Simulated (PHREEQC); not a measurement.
0.069 g of hydrous ferric oxide (600 m²/g; 0.2 weak and 0.005 strong sites per Fe, Dzombak-Morel constants, diffuse double layer) in 1 kg of water with 0.01 mol/kgw of an inert sodium salt and 0.0036 mmol/kgw NaAsO2 and 0.011 mmol/kgw NaF, at 25 °C; the pH is set by adding NaOH or the inert anion's acid. The system is closed to oxygen. CO2 from the air is kept out. Precipitation was switched off in this run.

The series has 13 steps of pH, from 3 to 11.

The numbers come from PHREEQC with the ion-association model, wateq4f.dat.

Q: Near which pH is half of the As sorbed, and on which side is more sorbed?

A: Near pH 10.5, with more sorbed at lower pH.

Q: Near which pH is half of the F sorbed, and on which side is more sorbed?

A: Near pH 5.3, with more sorbed at lower pH.

Species that the database lacks are ignored. The oxide is taken as insoluble; below pH 4 it would dissolve.
